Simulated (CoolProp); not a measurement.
Vapour-liquid equilibrium of R125 (1) + CF3OCH3 (HFE-143m) (2) at 261.5 K; x and y are mole fractions of (1).

Computed with CoolProp (multi-fluid Helmholtz-energy mixture model, Lemmon 2005 and Akasaka 2012; pair parameters Bell 2016).

```csv
x,bubble pressure (kPa),y at the bubble point,dew pressure at overall composition x (kPa),liquid density (mol/L)
0.05,178.6,0.112,171.5,12.01
0.15,204.5,0.299,183.3,11.96
0.25,231.8,0.450,197.0,11.92
0.35,259.9,0.571,212.9,11.86
0.45,288.9,0.671,231.8,11.81
0.55,318.3,0.754,254.5,11.75
0.65,348.3,0.823,282.2,11.69
0.75,378.5,0.883,316.9,11.62
0.85,409.1,0.934,361.3,11.55
0.95,440.1,0.979,419.7,11.47
```

No azeotrope shows between x = 0.05 and 0.95.

Pair parameters are fitted to limited data, so mixtures are less certain than the pure fluids.
